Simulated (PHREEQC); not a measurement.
Consider water at 20 °C with 0.00011 mol NaH2PO4, 0.0023 mol NH3 and 1e-05 mol NaCl per kg of water. It is in equilibrium with CO2 at log p = -3.4 (atm). Otherwise closed; pH follows from the charge balance.

Computed with PHREEQC (ion-association model, wateq4f.dat).

Question: The ionic strength comes out as 0.00233 mol/kgw. What activity coefficients do Cl-, Na+, HPO4-2, OH-, NH4+ get?

Answer: Cl- 0.95, Na+ 0.95, HPO4-2 0.81, OH- 0.95, NH4+ 0.95.

No solid was allowed to form. H3PO4, which wateq4f.dat lacks, is added to it with the constant of phreeqc.dat.
